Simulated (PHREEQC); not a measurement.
PHREEQC input (ion-association model, wateq4f.dat):

```
SOLUTION_SPECIES
  PO4-3 + 3H+ = H3PO4  # constants of phreeqc.dat
    -log_k 21.721
    -delta_h -10.1 kJ
SOLUTION 1
  temp 60
  units mol/kgw
  pH 7 charge
  Na 0.23
  C(4) 6.6e-06
  P 0.0002
  K 0.0006
END
```

Output (species under 1e-12 mol/kgw left out):

```
Initial solution 1.

-----------------------------Solution composition------------------------------

	Elements           Molality       Moles

	C(4)              6.600e-06   6.600e-06
	K                 6.000e-04   6.000e-04
	Na                2.300e-01   2.300e-01
	P                 2.000e-04   2.000e-04

----------------------------Description of solution----------------------------

                                       pH  =  12.230      Charge balance
                                       pe  =   4.000
                        Activity of water  =   0.992
                 Ionic strength (mol/kgw)  =   2.311e-01
                       Mass of water (kg)  =   1.000e+00
                 Total alkalinity (eq/kg)  =   2.304e-01
                       Total CO2 (mol/kg)  =   6.600e-06
                       Temperature (°C)  =  60.00
                  Electrical balance (eq)  =  -1.064e-16
 Percent error, 100*(Cat-|An|)/(Cat+|An|)  =  -0.00
                               Iterations  =  11
                                  Total H  = 1.112425e+02
                                  Total O  = 5.573705e+01

----------------------------Distribution of species----------------------------

                                               Log       Log       Log    mole V
   Species          Molality    Activity  Molality  Activity     Gamma  cm³/mol

   OH-             2.300e-01   1.562e-01    -0.638    -0.806    -0.168     (0)
   H2O             5.551e+01   9.922e-01     1.744    -0.003     0.000     18.32
C(4)          6.600e-06
   NaCO3-          5.609e-06   4.059e-06    -5.251    -5.392    -0.140     (0)
   CO3-2           9.882e-07   2.710e-07    -6.005    -6.567    -0.562     (0)
   HCO3-           3.074e-09   2.224e-09    -8.512    -8.653    -0.140     (0)
   NaHCO3          1.965e-10   2.073e-10    -9.707    -9.683     0.023     (0)
K             6.000e-04
   K+              6.000e-04   4.108e-04    -3.222    -3.386    -0.164     (0)
   KHPO4-          6.624e-09   4.793e-09    -8.179    -8.319    -0.140     (0)
Na            2.300e-01
   Na+             2.300e-01   1.657e-01    -0.638    -0.781    -0.142     (0)
   NaCO3-          5.609e-06   4.059e-06    -5.251    -5.392    -0.140     (0)
   NaHPO4-         2.672e-06   1.933e-06    -5.573    -5.714    -0.140     (0)
   NaHCO3          1.965e-10   2.073e-10    -9.707    -9.683     0.023     (0)
O(0)          3.082e-11
   O2              1.541e-11   1.625e-11   -10.812   -10.789     0.023     (0)
P             2.000e-04
   PO4-3           1.745e-04   8.558e-06    -3.758    -5.068    -1.309     (0)
   HPO4-2          2.285e-05   5.984e-06    -4.641    -5.223    -0.582     (0)
   NaHPO4-         2.672e-06   1.933e-06    -5.573    -5.714    -0.140     (0)
   KHPO4-          6.624e-09   4.793e-09    -8.179    -8.319    -0.140     (0)
   H2PO4-          6.586e-11   4.766e-11   -10.181   -10.322    -0.140     (0)

------------------------------Saturation indices-------------------------------

  Phase               SI** log IAP   log K(333 K,   1 atm)

  CO2(g)          -12.80    -14.59   -1.78  CO2
  H2(g)           -32.46    -35.74   -3.29  H2
  H2O(g)           -0.70     -0.00    0.70  H2O
  Nahcolite        -9.17     -9.43   -0.26  NaHCO3
  Natron           -8.06     -8.16   -0.10  Na2CO3:10H2O
  O2(g)            -7.72    -10.79   -3.06  O2
  Thermonatrite    -8.04     -8.13   -0.09  Na2CO3:H2O
  Trona           -15.39    -17.57   -2.18  NaHCO3:Na2CO3:2H2O

**For a gas, SI = log10(fugacity). Fugacity = pressure * phi / 1 atm.
  For ideal gases, phi = 1.
```

Precipitation was switched off in this run. H3PO4, which wateq4f.dat lacks, is added to it with the constant of phreeqc.dat. Away from 25 °C the constants follow the database's enthalpies or fits; those with neither stay at their 25 °C values. Rows of some solids may be left out of the saturation table. The pe isn't typed and stays at its default of 4, so the indices of metals, sulfur and redox gases mean little. Solids whose constants lack an enthalpy keep their 25 °C log K in the table.
